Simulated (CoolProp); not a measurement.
The fluid at 266.54 K and 0.045 MPa is compressed adiabatically to 0.11 MPa with isentropic efficiency 0.6. The same conditions are run with several fluids, on thermodynamics alone (safety and materials aside).

Model: reference Helmholtz-energy equation of state of each fluid (CF3OCH3 (HFE-143m): Akasaka 2012; nitrogen: Span 2000; 1-butene: Lemmon 2005; ethylene: Smukala 2000; R410A: Lemmon 2003), in CoolProp. Blends and air are pseudo-pure fits.

```
fluid               work (kJ/kg)  final temperature (K)  final density (kg/m³)
------------------  ------------  ---------------------  ---------------------
CF3OCH3 (HFE-143m)          33.7                  305.4                    [?]
nitrogen                     134                    [?]                    [?]
1-butene                     [?]                  308.4                   2.47
ethylene                     [?]                    [?]                   1.07
R410A                        [?]                  326.8                    [?]
```

**Question.** Some entries are withheld; supply them.

**Answer.** 
- CF3OCH3 (HFE-143m), final density (kg/m³): 4.44
- nitrogen, final temperature (K): 395.5
- nitrogen, final density (kg/m³): 0.937
- 1-butene, work (kJ/kg): 60.2
- ethylene, work (kJ/kg): 128
- ethylene, final temperature (K): 349.0
- R410A, work (kJ/kg): 48.1
- R410A, final density (kg/m³): 2.97
